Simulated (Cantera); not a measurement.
A perfectly stirred reactor is fed with 10.8 % C₂H₆, 22.3 % O₂, 66.9 % N₂, equivalence ratio 1.7, at 9.87 atm; it is adiabatic with a 375 K inlet, and is followed from long to short residence time, starting on the burning branch (τ in s: 0.036, 0.02, 0.011, 0.0063, 0.0035, 0.002, 0.0011, 0.00061, 0.00034, 0.00019, 0.00011, 5.9e-05, 3.3e-05).

Detailed kinetics in Cantera: GRI-Mech 3.0 (53 species, 325 reactions).

Q: Predict: blow-out, bracketed by the residence times tried; x(C₂H₆) at τ = 36.0 ms; x(O₂) at τ = 36.0 ms; x(CH₃) at τ = 36.0 ms; x(OH) at τ = 36.0 ms; x(H₂) at τ = 36.0 ms; x(C₂H₆) at τ = 1.10 ms; x(O₂) at τ = 1.10 ms; x(CH₃) at τ = 1.10 ms; x(OH) at τ = 1.10 ms; x(H₂) at τ = 1.10 ms.

A: 
| Item | Result |
|---|---|
| blow-out, bracketed by the residence times tried | burning at 59.0 µs, out at 33.0 µs |
| x(C₂H₆) at τ = 36.0 ms | 1.77e-6 |
| x(O₂) at τ = 36.0 ms | 0.000105 |
| x(CH₃) at τ = 36.0 ms | 0.000108 |
| x(OH) at τ = 36.0 ms | 4.60e-5 |
| x(H₂) at τ = 36.0 ms | 0.109 |
| x(C₂H₆) at τ = 1.10 ms | 4.90e-5 |
| x(O₂) at τ = 1.10 ms | 0.00215 |
| x(CH₃) at τ = 1.10 ms | 0.000681 |
| x(OH) at τ = 1.10 ms | 0.000105 |
| x(H₂) at τ = 1.10 ms | 0.0804 |
